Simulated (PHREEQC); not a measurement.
Make-up at 32 °C: 0.0019 mol/kgw NaHCO3, 0.0005 mol/kgw Na2SO4 and 0.00077 mol/kgw NiCl2. Closed to the air; pH follows from the charge balance.

All values are PHREEQC results (ion-association model, wateq4f.dat), not measurements.

Task: Give the saturation index SI = log(IAP/K) of Nahcolite (NaHCO3), Morenosite (NiSO4:7H2O), before anything precipitates. Which could form?

Result: Nahcolite -5.10; Morenosite -4.78. All of them are undersaturated. (pH 6.68.)

In wateq4f.dat the enthalpy of Ni(OH)2 has the wrong sign, so its saturation index can't be trusted away from 25 °C. The database's nickel carbonate constants are estimates that later reviews lower a good deal.
